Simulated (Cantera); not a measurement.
**Ti(OiPr)₄ + N₂ + H₂ + CH₄ (titanium nitride, carbide and oxide coatings)**

A closed system holds: 1 mol Ti(OiPr)₄, 66 mol N₂, 150 mol H₂, 6.3 mol CH₄, equilibrated at 0.000720 bar.

Cantera equilibrium calculation (NASA polynomials, part measured and part estimated; ideal gas, pure solids and liquids). Candidate condensed phases: C, C₆H₆, C₇H₈, C₈H₁₈, H₂O, Ti, TiC, TiN, TiO, TiO₂, Ti₂O₃, Ti₃O₅, Ti₄O₇; 139 gas species. The feed counts by its element totals alone. TiN, TiC: taken at fixed stoichiometry. Condensed phases not in the tables: solid solutions among these carbides, nitrides and lower oxides. Kinetics and transport are ignored.

From 1025 K to 1225 K the condensed part is C(graphite) + TiN(s). From 1325 K to 1725 K the condensed part is C(graphite) + TiC(s).

```
T (K)   x H₂   x N₂    x CO       x H  n C(graphite)  n TiN(s)  n TiC(s)
-----  -----  -----  ------  --------  -------------  --------  --------
1025   0.718  0.266  0.0163   1.38e-7           14.3      1.00         0
1125   0.718  0.266  0.0163   1.40e-6           14.3      1.00         0
1225   0.718  0.266  0.0163   9.84e-6           14.3      1.00         0
1325   0.716  0.268  0.0162   5.16e-5           13.3         0      1.00
1425   0.716  0.267  0.0162  0.000215           13.2         0      1.00
1525   0.715  0.267  0.0162  0.000746           13.2         0      1.00
1625   0.714  0.267  0.0162   0.00222           13.0         0      1.00
1725   0.710  0.266  0.0162   0.00583           12.8         0     1.000
```
x: gas mole fraction; n: condensed amount in mol.
